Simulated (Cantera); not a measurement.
Feed: 1 mol C2H6, 0.012 mol NH3, equilibrated at 37.0 Pa.

Equilibrium computed with Cantera from the NASA thermochemical tables; the gas is ideal and each condensed phase is pure. Candidate condensed phases: C, C6H6, C7H8, C8H18; 92 gas species. Kinetics and transport are ignored. All values below are at 525 °C.

Base state: H2 0.998, N2 0.00199, CH4 0.000511 (mole fractions); condensed: C(graphite).

Problem. What changes in the equilibrium state with this change: C2H6 replaced by CO?

Solution. 
```csv
species,before,after
CO,0,0.941
CO2,0,0.0345
H2,0.998,0.0180
H2O,0,0.000155
CH4,0.000511,1.67e-7
"C(graphite), mol",2.00,0.0343
```
Further candidate phases: H2O.
